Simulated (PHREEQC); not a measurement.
Part of a PHREEQC output (Pitzer model, pitzer.dat) (species under 1e-09 mol/kgw left out):

```
Initial solution 1.

-----------------------------Solution composition------------------------------

	Elements           Molality       Moles

	Cl                1.000e-01   1.000e-01
	Mn                2.900e-03   2.900e-03
	S(6)              2.900e-03   2.900e-03

----------------------------Description of solution----------------------------

                                       pH  =   1.095      Charge balance
                                       pe  =   4.000
    Specific Conductance (µS/cm,  24°C)  = 34330
                        Density (g/cm³)  =   0.99950
                               Volume (L)  =   1.00459
                        Activity of water  =   0.997
                 Ionic strength (mol/kgw)  =   1.075e-01
                       Mass of water (kg)  =   1.000e+00
                 Total alkalinity (eq/kg)  =  -1.000e-01
                       Temperature (°C)  =  24.00
                  Electrical balance (eq)  =   1.324e-12
 Percent error, 100*(Cat-|An|)/(Cat+|An|)  =   0.00
                               Iterations  =  15
                         Gamma iterations  =   3
                      Osmotic coefficient  =   0.93815
                         Density of water  =   0.99729
                                  Total H  = 1.111124e+02
                                  Total O  = 5.551782e+01

----------------------------Distribution of species----------------------------

                                                    MacInnes  MacInnes
                                MacInnes       Log       Log       Log    mole V
   Species          Molality    Activity  Molality  Activity     Gamma  cm³/mol

   H+              9.797e-02   8.030e-02    -1.009    -1.095    -0.086      0.00
   H2O             5.551e+01   9.966e-01     1.744    -0.001     0.000     18.06
Cl            1.000e-01
   Cl-             1.000e-01   7.628e-02    -1.000    -1.118    -0.118     18.32
Mn            2.900e-03
   Mn+2            2.900e-03   1.084e-03    -2.538    -2.965    -0.427    -18.11
S(6)          2.900e-03
   HSO4-           2.026e-03   1.593e-03    -2.693    -2.798    -0.104     40.48
   SO4-2           8.742e-04   2.141e-04    -3.058    -3.669    -0.611     15.77

------------------------------Saturation indices-------------------------------

  Phase               SI** log IAP   log K(297 K,   1 atm)

  H2O(g)           -1.53     -0.00    1.53  H2O

**For a gas, SI = log10(fugacity). Fugacity = pressure * phi / 1 atm.
  For ideal gases, phi = 1.
```

What share of the S does its main species hold, and what mean charge does dissolved S carry?

HSO4- holds 70 % of the S; over all its species the charge per S is -1.30.

Precipitation was switched off in this run. Rows of some solids may be left out of the saturation table. The pe isn't typed and stays at its default of 4, so the indices of metals, sulfur and redox gases mean little.
